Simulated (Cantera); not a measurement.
A closed system holds: 1 mol acetone, 0.1 mol H2O, 4.3 mol H2, held at 25.0 bar.

Method: chemical equilibrium by Gibbs-energy minimisation in Cantera with the NASA 1993 tables (ideal gas, pure condensed phases). Candidate condensed phases: C, C6H6, C7H8, C8H18, H2O; 131 gas species. Ions and electrons are included (thermal ionisation). The feed counts by its element totals alone. Kinetics and transport are ignored. All values below are at 1727 °C.

Base state: H2 0.861, CO 0.130, CH4 0.00786, C2H2 (acetylene) 0.000661, H2O 0.000328, H 0.000302, C2H4 9.58e-5, CH3 5.45e-5 (mole fractions); condensed: C(graphite).

Question: What changes in the equilibrium state with this change: pressure from 25.0 bar to 86.0 bar?

Answer: 
```json
[
 {"species": "H2", "before": "0.861", "after": "0.840"},
 {"species": "CO", "before": "0.130", "after": "0.132"},
 {"species": "CH4", "before": "0.00786", "after": "0.0258"},
 {"species": "C2H6", "before": "1.05e-6", "after": "1.15e-5"},
 {"species": "CO2", "before": "1.08e-5", "after": "3.82e-5"},
 {"species": "H2O", "before": "0.000328", "after": "0.00112"},
 {"species": "C(graphite), mol", "before": "1.82", "after": "1.68"}
]
```
The ideal-gas law is rough above about 30 bar.

Question: What changes in the equilibrium state with this change: pressure from 25.0 bar to 0.100 bar?

Answer: 
```json
[
 {"species": "H2", "before": "0.861", "after": "0.865"},
 {"species": "CO", "before": "0.130", "after": "0.129"},
 {"species": "H", "before": "0.000302", "after": "0.00478"},
 {"species": "CH4", "before": "0.00786", "after": "3.18e-5"},
 {"species": "CO2", "before": "1.08e-5", "after": "4.26e-8"},
 {"species": "H2O", "before": "0.000328", "after": "1.31e-6"},
 {"species": "C2H4", "before": "9.58e-5", "after": "3.88e-7"},
 {"species": "C(graphite), mol", "before": "1.82", "after": "1.89"}
]
```
